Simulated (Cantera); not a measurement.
**Adiabatic ignition**

An adiabatic, constant-pressure homogeneous reactor starts with 9.51 % CH4, 19.0 % O2, 71.5 % N2, at 1498 K and 413 Torr.

Detailed kinetics in Cantera: GRI-Mech 3.0 (53 species, 325 reactions).

| t (s) | T (K) | x CH4 | x O2 | x H2O2 | x CH3 | x C2H4 | x C2H | x CH2O |
|---|---|---|---|---|---|---|---|---|
| 6.00e-6 | 1498 | 0.0951 | 0.190 | 2.03e-9 | 4.73e-7 | <1e-12 | <1e-12 | 4.20e-9 |
| 1.26e-5 | 1498 | 0.0951 | 0.190 | 7.42e-9 | 1.05e-6 | 5.26e-12 | <1e-12 | 2.03e-8 |
| 2.66e-5 | 1498 | 0.0951 | 0.190 | 2.32e-8 | 2.36e-6 | 6.72e-11 | <1e-12 | 9.76e-8 |
| 5.59e-5 | 1498 | 0.0951 | 0.190 | 5.93e-8 | 5.55e-6 | 8.30e-10 | <1e-12 | 4.87e-7 |
| 0.000118 | 1498 | 0.0950 | 0.190 | 1.23e-7 | 1.43e-5 | 1.13e-8 | <1e-12 | 2.66e-6 |
| 0.000247 | 1498 | 0.0950 | 0.190 | 1.96e-7 | 4.23e-5 | 1.93e-7 | <1e-12 | 1.64e-5 |
| 0.000521 | 1498 | 0.0948 | 0.190 | 2.54e-7 | 0.000135 | 4.15e-6 | <1e-12 | 0.000109 |
| 0.00110 | 1504 | 0.0930 | 0.189 | 9.52e-7 | 0.000389 | 8.98e-5 | <1e-12 | 0.000730 |
| 0.00230 | 2598 | <1e-12 | 0.0263 | 1.18e-7 | <1e-12 | <1e-12 | <1e-12 | 1.60e-10 |
| 0.00485 | 2695 | <1e-12 | 0.0221 | 1.68e-7 | <1e-12 | <1e-12 | <1e-12 | 1.78e-10 |
| 0.0102 | 2690 | <1e-12 | 0.0208 | 1.62e-7 | <1e-12 | <1e-12 | <1e-12 | 1.81e-10 |
| 0.0215 | 2690 | <1e-12 | 0.0206 | 1.61e-7 | <1e-12 | <1e-12 | <1e-12 | 1.82e-10 |
| 0.0452 | 2690 | <1e-12 | 0.0206 | 1.61e-7 | <1e-12 | <1e-12 | <1e-12 | 1.82e-10 |
| 0.0951 | 2690 | <1e-12 | 0.0206 | 1.61e-7 | <1e-12 | <1e-12 | <1e-12 | 1.82e-10 |
| 0.200 | 2690 | <1e-12 | 0.0206 | 1.61e-7 | <1e-12 | <1e-12 | <1e-12 | 1.82e-10 |
x: mole fraction; the columns are a selection and need not sum to one.

The time of steepest temperature rise is 1.90 ms and the temperature at 0.200 s comes out as 2690 K. The equilibrium temperature is 2690 K and the x(CH4) at 0.200 s is <1e-12 (gas-phase equilibrium <1e-12). The x(O2) at 0.200 s is 0.0206 (gas-phase equilibrium 0.0206) and the x(H2O2) at 0.200 s is 1.61e-7 (gas-phase equilibrium 1.61e-7).
